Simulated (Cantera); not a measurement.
Cantera with NASA thermochemical tables; ideal gases at 1 bar, condensed phases pure. Values are per mole of reaction as written; species without (g) are pure solids or liquids, kept so even where they would boil at 1 bar.

4 SiO(g) + 3 N2(g) ⇌ 2 Si2N2O + 2 NO(g)

| T (K) | ΔH° (kJ) | ΔS° (J/K) | ΔG° (kJ) | log10 K |
|---|---|---|---|---|
| 1275 | -1259.1 | -842.3 | -185.1 | 7.58 |
| 1350 | -1253.8 | -838.3 | -122.1 | 4.73 |
| 1425 | -1248.3 | -834.3 | -59.4 | 2.18 |
| 1500 | -1242.8 | -830.6 | 3.0 | -0.11 |
| 1575 | … | … | … | … |
| 1650 | … | … | … | … |

**Question.** What belongs in the gaps?

**Answer.** 
- 1575, ΔH° (kJ): -1237.2
- 1575, ΔS° (J/K): -826.9
- 1575, ΔG° (kJ): 65.2
- 1575, log10 K: -2.16
- 1650, ΔH° (kJ): -1231.4
- 1650, ΔS° (J/K): -823.3
- 1650, ΔG° (kJ): 127.1
- 1650, log10 K: -4.02
